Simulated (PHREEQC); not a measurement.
# Acid mine or pickling water (model solution)

Synthetic water in mg/L, 15 °C, pH 1.81, pe 11.9:

| constituent | mg/L |
|---|---|
| Na | 56 |
| K | 55.3 |
| Ca | 15.9 |
| Mg | 24.5 |
| Cl | 39.6 |
| S(6) as SO4 | 1760 |
| Sr | 4.71 |
| Si as SiO2 | 0.0765 |
| Cu(2) | 0.0805 |
| Fe(3) | 0.0465 |

Na is adjusted to close the charge balance.
Valence states are taken as typed.

Computed with PHREEQC (ion-association model, phreeqc.dat).

Each row changes one thing in this solution. This is a speciation only: nothing precipitates in the calculation.

```
case                                               ionic strength (mol/kgw)  Sr+2 (mol/kgw)  SrSO4 (mol/kgw)  FeOH+2 (mol/kgw)  CuCl+ (mol/kgw)  Fe(OH)2+ (mol/kgw)  SI of Celestite (SrSO4)  SI of Gypsum (CaSO4:2H2O)
-------------------------------------------------  ------------------------  --------------  ---------------  ----------------  ---------------  ------------------  -----------------------  -------------------------
as made                                                              0.0405         3.74e-5          1.65e-5           5.73e-9         7.91e-10            4.88e-11                    -0.41                      -1.57
temperature from 15 to 20 °C at the same typed pH                    0.0396         3.72e-5          1.67e-5           7.30e-9          1.03e-9            7.59e-11                    -0.41                      -1.60
Si from 0.0765 to 0.0382 mg/L                                        0.0405         3.74e-5          1.65e-5           5.73e-9         7.91e-10            4.88e-11                    -0.41                      -1.57
Sr from 4.71 to 9.42 mg/L                                            0.0405         7.49e-5          3.29e-5           5.74e-9         7.92e-10            4.88e-11                    -0.11                      -1.57
```
